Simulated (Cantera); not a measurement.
Cantera run:

```python
import numpy as np
import cantera as ct

gas_names = [...]  # 151 gases of nasa_gas.yaml made of C, H, N, O, Si
cond_names = """
    C(gr) C6H6(L) C7H8(L) C8H18(L),n-octa H2O(s) H2O(L) Si(cr) Si(L) SiC(b) SiO2(Lqz) SiO2(hqz) SiO2(L)
    Si2N2O(s) Si3N4(a)
""".split()


# ... load() reads the species with a 1 bar reference pressure and builds the phases ...
atoms = {
    'Si': {'Si': 1},
    'NH3': {'N': 1, 'H': 3},
    'CO': {'C': 1, 'O': 1},
}
top_T = {'C(gr)': 4500, 'SiC(b)': 3050, 'Si2N2O(s)': 2100, 'Si3N4(a)': 2400}  # K; cautious upper limits of use, not melting points


# ... equilibrate(T, P, feed) seeds the gas with the atoms and calls Mixture.equilibrate('TP', solver="vcs", rtol=1e-11, max_steps=5000) ...
results = []
feed = {'Si': 1, 'NH3': 2.2, 'CO': 28}  # mol
P = 460000  # Pa
for T in [775, 925, 1075, 1225, 1375, 1525, 1675]:
    mix = equilibrate(T, P, feed)
    results.append((T, P, feed, dict(zip(mix.species_names, mix.species_moles))))

top = {s: max(r[3][s] / sum(r[3][g] for g in gas_names) for r in results) for s in gas_names}
cols = sorted((s for s in top if top[s] > 0.0001), key=lambda s: -top[s])[:8]
seen = [c for c in cond_names if any(r[3].get(c, 0) > 1e-12 for r in results)]
print("log10 of partial pressures in bar; condensed amounts in mol")
print(f"{'T/K':>10s}" + "".join(f"{s[:9]:>10s}" for s in cols + seen))
for T, P, feed, n in results:
    ng = sum(n[g] for g in gas_names)
    print(f"{T:10.4g}" + "".join(f"{np.log10(max(n[s] / ng * P / 1e5, 1e-99)):10.3f}" for s in cols)
          + "".join(f"{n.get(c, 0):10.4g}" for c in seen))
```

It prints:

```
log10 of partial pressures in bar; condensed amounts in mol
       T/K        CO       CO2       H2O        H2        N2       CH4       HCN     C(gr) SiO2(Lqz) SiO2(hqz)
       775    -0.922     0.514    -0.138    -0.871    -0.505    -1.431    -7.998     15.94         1         0
       925    -0.033     0.413    -0.343    -0.483    -0.557    -1.610    -6.369     13.96         0         1
      1075     0.439     0.011    -0.804    -0.344    -0.679    -2.034    -5.311     8.157         0         1
      1225     0.571    -0.732    -1.453    -0.317    -0.758    -2.515    -4.547      3.37         0         1
      1375     0.591    -1.471    -2.054    -0.307    -0.775    -2.918    -3.935      2.27         0         1
      1525     0.594    -2.085    -2.552    -0.304    -0.778    -3.250    -3.442     2.066         0         1
      1675     0.595    -2.586    -2.964    -0.303    -0.780    -3.526    -3.038     2.015         0    0.9995
```

Method: chemical equilibrium by Gibbs-energy minimisation in Cantera with the NASA 1993 tables (ideal gas, pure condensed phases). The tables hold silica as quartz up to 1696 K and as liquid above; real silica turns to tridymite and cristobalite and melts near 1996 K. Gases not in the tables: Si(OH)4.
